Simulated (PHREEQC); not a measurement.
PHREEQC input (ion-association model, phreeqc.dat):

```
SOLUTION_MASTER_SPECIES
  Tma  Tma+  0  Tma  74.145  # tetramethylammonium, taken as a free cation
SOLUTION_SPECIES
  Tma+ = Tma+
    -log_k 0
    -gamma 4.0 0
SOLUTION 1
  temp 25
  units mol/kgw
  pH 7 charge
  F 0.7187
  Tma 0.0047
  Si 0.094
  N(-3) 0.188
  P 0.02
END
```

Output:

```
Initial solution 1.

-----------------------------Solution composition------------------------------

	Elements           Molality       Moles

	F                 7.187e-01   7.187e-01
	N(-3)             1.880e-01   1.880e-01
	P                 2.000e-02   2.000e-02
	Si                9.400e-02   9.400e-02
	Tma               4.700e-03   4.700e-03

----------------------------Description of solution----------------------------

                                       pH  =   1.840      Charge balance
                                       pe  =   4.000
    Specific Conductance (µS/cm,  25°C)  = 16057
                        Density (g/cm³)  =   1.00881
                               Volume (L)  =   1.01322
                        Activity of water  =   0.992
                 Ionic strength (mol/kgw)  =   3.052e-01
                       Mass of water (kg)  =   1.000e+00
                 Total alkalinity (eq/kg)  =  -5.460e-01
                       Temperature (°C)  =  25.00
                  Electrical balance (eq)  =   2.872e-13
 Percent error, 100*(Cat-|An|)/(Cat+|An|)  =   0.00
                               Iterations  =  10
                                  Total H  = 1.119744e+02
                                  Total O  = 5.558622e+01

----------------------------Distribution of species----------------------------

                                               Log       Log       Log    mole V
   Species          Molality    Activity  Molality  Activity     Gamma  cm³/mol

   H+              1.849e-02   1.445e-02    -1.733    -1.840    -0.107      0.00
   OH-             1.033e-12   6.947e-13   -11.986   -12.158    -0.172     -3.28
   H2O             5.551e+01   9.919e-01     1.744    -0.004     0.000     18.07
F             7.187e-01
   HF              1.347e-01   1.445e-01    -0.871    -0.840     0.031     12.50
   SiF6-2          9.400e-02   2.411e-02    -1.027    -1.618    -0.591     44.54
   F-              9.914e-03   6.667e-03    -2.004    -2.176    -0.172     -0.83
   HF2-            5.042e-03   3.697e-03    -2.297    -2.432    -0.135     22.55
H(0)          2.757e-15
   H2              1.378e-15   1.479e-15   -14.861   -14.830     0.031     28.61
N(-3)         1.880e-01
   NH4+            1.880e-01   1.203e-01    -0.726    -0.920    -0.194     18.31
   NH3             4.422e-09   4.744e-09    -8.354    -8.324     0.031     24.42
O(0)          0.000e+00
   O2              0.000e+00   0.000e+00   -62.757   -62.727     0.031     30.40
P             2.000e-02
   H3PO4           1.177e-02   1.262e-02    -1.929    -1.899     0.031     47.41
   H2PO4-          8.233e-03   5.933e-03    -2.084    -2.227    -0.142     34.04
   HPO4-2          9.936e-08   2.549e-08    -7.003    -7.594    -0.591      8.68
   PO4-3           2.343e-17   7.950e-19   -16.630   -18.100    -1.469    -19.12
Si            9.400e-02
   SiF6-2          9.400e-02   2.411e-02    -1.027    -1.618    -0.591     44.54
   H4SiO4          3.752e-12   4.025e-12   -11.426   -11.395     0.031     52.08
   H3SiO4-         5.980e-20   4.106e-20   -19.223   -19.387    -0.163     28.47
   H2SiO4-2        7.168e-31   1.933e-31   -30.145   -30.714    -0.569     (0)
Tma           4.700e-03
   Tma+            4.700e-03   3.227e-03    -2.328    -2.491    -0.163     (0)

------------------------------Saturation indices-------------------------------

  Phase               SI** log IAP   log K(298 K,   1 atm)

  Chalcedony       -7.84    -11.39   -3.55  SiO2
  H2(g)           -11.73    -14.83   -3.10  H2
  H2O(g)           -1.51     -0.00    1.50  H2O
  NH3(g)          -10.12     -8.32    1.80  NH3
  O2(g)           -59.83    -62.73   -2.89  O2
  Quartz           -7.41    -11.39   -3.98  SiO2
  SiO2(a)          -8.68    -11.39   -2.71  SiO2

**For a gas, SI = log10(fugacity). Fugacity = pressure * phi / 1 atm.
  For ideal gases, phi = 1.
```

Precipitation was switched off in this run. Species that the database lacks are ignored. (CH3)4N+ isn't in the database: it is added as a free cation with an ion size of 4 Å. SiF6-2 is the database's only silicon fluoride. Rows of some solids may be left out of the saturation table. The pe isn't typed and stays at its default of 4, so the indices of metals, sulfur and redox gases mean little. The printed conductance leaves out ions that have no diffusion coefficient in the database.
